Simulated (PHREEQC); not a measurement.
# Metal-bearing waste water: an equilibrium model

Make-up at 86 °C: 0.12 mmol/kgw Pb(NO3)2, 0.76 mmol/kgw CaCl2 and 0.32 mmol/kgw Na2SO4. Closed to the air; pH follows from the charge balance.

Model: ion-association model, wateq4f.dat, run in PHREEQC.

### Question
Give the saturation index SI = log(IAP/K) of Litharge (PbO), Cotunnite (PbCl2), Pb(OH)2 (Pb(OH)2), before anything precipitates. Which could form?

### Answer
Litharge -3.02; Cotunnite -5.78; Pb(OH)2 +1.25. Supersaturated: Pb(OH)2. (pH 5.90.)

Away from 25 °C the constants follow the database's enthalpies or fits; those with neither stay at their 25 °C values.
